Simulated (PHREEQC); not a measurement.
Consider water at 20 °C with 0.02 mol HF, 0.0035 mol KNO3, 0.00017 mol H4SiO4 and 0.22 mol H3PO4 per kg of water. Closed to the air; pH follows from the charge balance.

Computed with PHREEQC (ion-association model, wateq4f.dat).

### Question
Give the saturation index SI = log(IAP/K) of SiO2(a) (SiO2), Quartz (SiO2), before anything precipitates. Which could form?

### Answer
SiO2(a) -5.14; Quartz -3.84. All of them are undersaturated. (pH 1.43.)

wateq4f.dat counts part of the HF as a dimer, H2F2, which phreeqc.dat doesn't know; its constant is uncertain. H3PO4, which wateq4f.dat lacks, is added to it with the constant of phreeqc.dat. SiF6-2 is the database's only silicon fluoride.
